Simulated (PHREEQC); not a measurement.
PHREEQC input (ion-association model, wateq4f.dat):

```
SOLUTION 1
  temp 25
  units mol/kgw
  pH 7 charge
  F 0.00161
  Cs 0.00011
  C(4) 1 CO2(g) -3.4
END
```

Output (species under 1e-12 mol/kgw left out):

```
Initial solution 1.

-----------------------------Solution composition------------------------------

	Elements           Molality       Moles

	C(4)              1.356e-05   1.356e-05  Equilibrium with CO2(g)
	Cs                1.100e-04   1.100e-04
	F                 1.610e-03   1.610e-03

----------------------------Description of solution----------------------------

                                       pH  =   3.169      Charge balance
                                       pe  =   4.000
                        Activity of water  =   1.000
                 Ionic strength (mol/kgw)  =   8.095e-04
                       Mass of water (kg)  =   1.000e+00
                 Total alkalinity (eq/kg)  =  -1.500e-03
                       Total CO2 (mol/kg)  =   1.356e-05
                       Temperature (°C)  =  25.00
                  Electrical balance (eq)  =   9.613e-14
 Percent error, 100*(Cat-|An|)/(Cat+|An|)  =   0.00
                               Iterations  =  20
                                  Total H  = 1.110139e+02
                                  Total O  = 5.550624e+01

----------------------------Distribution of species----------------------------

                                               Log       Log       Log    mole V
   Species          Molality    Activity  Molality  Activity     Gamma  cm³/mol

   H+              6.995e-04   6.783e-04    -3.155    -3.169    -0.013      0.00
   OH-             1.524e-11   1.476e-11   -10.817   -10.831    -0.014     (0)
   H2O             5.551e+01   1.000e+00     1.744    -0.000     0.000     18.07
C(4)          1.356e-05
   CO2             1.355e-05   1.355e-05    -4.868    -4.868     0.000     (0)
   HCO3-           9.174e-09   8.887e-09    -8.037    -8.051    -0.014     (0)
Cs            1.100e-04
   Cs+             1.100e-04   1.065e-04    -3.959    -3.973    -0.014     (0)
F             1.610e-03
   F-              8.071e-04   7.814e-04    -3.093    -3.107    -0.014     (0)
   HF              7.947e-04   7.949e-04    -3.100    -3.100     0.000     (0)
   HF2-            2.461e-06   2.383e-06    -5.609    -5.623    -0.014     (0)
   H2F2            1.646e-06   1.647e-06    -5.784    -5.783     0.000     (0)

------------------------------Saturation indices-------------------------------

  Phase               SI** log IAP   log K(298 K,   1 atm)

  CO2(g)           -3.40     -4.87   -1.47  CO2
  H2(g)           -14.34    -17.49   -3.15  H2
  H2O(g)           -1.51     -0.00    1.51  H2O
  O2(g)           -54.51    -57.41   -2.89  O2

**For a gas, SI = log10(fugacity). Fugacity = pressure * phi / 1 atm.
  For ideal gases, phi = 1.
```

Precipitation was switched off in this run. Rows of some solids may be left out of the saturation table. The pe isn't typed and stays at its default of 4, so the indices of metals, sulfur and redox gases mean little.
